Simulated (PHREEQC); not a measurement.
PHREEQC input (ion-association model, phreeqc.dat):

```
SOLUTION 1
  temp 25
  units mol/kgw
  pH 7 charge
  P 0.0035
  K 0.193
  Cl 0.18
END
```

Output (species under 1e-10 mol/kgw left out):

```
Initial solution 1.

-----------------------------Solution composition------------------------------

	Elements           Molality       Moles

	Cl                1.800e-01   1.800e-01
	K                 1.930e-01   1.930e-01
	P                 3.500e-03   3.500e-03

----------------------------Description of solution----------------------------

                                       pH  =  11.500      Charge balance
                                       pe  =   4.000
    Specific Conductance (µS/cm,  25°C)  = 22989
                        Density (g/cm³)  =   1.00622
                               Volume (L)  =   1.00807
                        Activity of water  =   0.994
                 Ionic strength (mol/kgw)  =   1.991e-01
                       Mass of water (kg)  =   1.000e+00
                 Total alkalinity (eq/kg)  =   9.500e-03
                       Temperature (°C)  =  25.00
                  Electrical balance (eq)  =   2.085e-14
 Percent error, 100*(Cat-|An|)/(Cat+|An|)  =   0.00
                               Iterations  =  11
                                  Total H  = 1.110189e+02
                                  Total O  = 5.552472e+01

----------------------------Distribution of species----------------------------

                                               Log       Log       Log    mole V
   Species          Molality    Activity  Molality  Activity     Gamma  cm³/mol

   OH-             4.498e-03   3.182e-03    -2.347    -2.497    -0.150     -3.50
   H2O             5.551e+01   9.935e-01     1.744    -0.003     0.000     18.07
Cl            1.800e-01
   Cl-             1.800e-01   1.289e-01    -0.745    -0.890    -0.145     18.46
K             1.930e-01
   K+              1.928e-01   1.373e-01    -0.715    -0.862    -0.147      9.34
   KHPO4-          1.932e-04   1.442e-04    -3.714    -3.841    -0.127     38.73
P             3.500e-03
   HPO4-2          1.805e-03   5.385e-04    -2.743    -3.269    -0.525      8.27
   PO4-3           1.502e-03   7.680e-05    -2.823    -4.115    -1.291    -19.92
   KHPO4-          1.932e-04   1.442e-04    -3.714    -3.841    -0.127     38.73
   H2PO4-          3.673e-08   2.741e-08    -7.435    -7.562    -0.127     33.82

------------------------------Saturation indices-------------------------------

  Phase               SI** log IAP   log K(298 K,   1 atm)

  H2(g)           -31.05    -34.15   -3.10  H2
  H2O(g)           -1.51     -0.00    1.50  H2O
  O2(g)           -21.19    -24.08   -2.89  O2
  Sylvite          -2.65     -1.75    0.90  KCl

**For a gas, SI = log10(fugacity). Fugacity = pressure * phi / 1 atm.
  For ideal gases, phi = 1.
```

This is a speciation only: nothing precipitates in the calculation. Species that the database lacks are ignored. Rows of some solids may be left out of the saturation table. The pe isn't typed and stays at its default of 4, so the indices of metals, sulfur and redox gases mean little.
